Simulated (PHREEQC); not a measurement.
Hard or scaling water: an equilibrium model

Make-up at 20 °C: 0.0012 mol/kgw SrCl2, 0.011 mol/kgw Na2SO4 and 0.034 mol/kgw MgSO4. Closed to the air; pH follows from the charge balance.

The numbers come from PHREEQC with the ion-association model, phreeqc.dat.

Each row changes one thing in this solution. No solid was allowed to form.

```
case                                            pH  ionic strength (mol/kgw)  SO4-2 (mol/kgw)  Na+ (mol/kgw)  Mg+2 (mol/kgw)  MgSO4 (mol/kgw)
--------------------------------------------  ----  ------------------------  ---------------  -------------  --------------  ---------------
as made                                       6.95                     0.107           0.0280         0.0210          0.0186           0.0155
Na2SO4 from 0.011 to 0.022 mol/kgw            6.98                     0.132           0.0364         0.0415          0.0175           0.0165
SrCl2 from 0.0012 to 0.006 mol/kgw            6.93                     0.117           0.0270         0.0210          0.0193           0.0147
SrCl2 replaced by FeCl3 at the same molality  3.61                     0.107           0.0275         0.0210          0.0187           0.0153
diluted 2-fold with water                     6.97                    0.0580           0.0153         0.0106          0.0103          0.00668
SrCl2 left out                                6.95                     0.104           0.0283         0.0209          0.0184           0.0157
```

Some of these states are supersaturated (in Celestite, Fe(OH)3(a), Hematite (slow to form), for instance).
